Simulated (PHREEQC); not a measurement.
# Acid mine or pickling water: an equilibrium model

Model water analysis in mg/L, 80 °C, pH 3.94, pe 11.7:

```
constituent   mg/L
-----------  -----
Na             727
K             5.08
Ca             131
Mg             183
Cl             628
S(6) as SO4   1730
N(5) as NO3   1.19
Zn           0.578
Pb            1.78
```

Valence states are taken as typed.

Equilibrium calculation in PHREEQC: ion-association model, wateq4f.dat.

Task: Give the saturation index SI = log(IAP/K) of Cotunnite (PbCl2), Epsomite (MgSO4:7H2O), Anglesite (PbSO4), Larnakite (PbO:PbSO4), Gypsum (CaSO4:2H2O), Pb(OH)2 (Pb(OH)2), before anything precipitates. Which could form?

Result: Cotunnite -5.52; Epsomite -3.41; Anglesite -0.73; Larnakite -5.32; Gypsum -0.67; Pb(OH)2 -4.61. All of them are undersaturated. (pH 3.94.)

Away from 25 °C the constants follow the database's enthalpies or fits; those with neither stay at their 25 °C values.
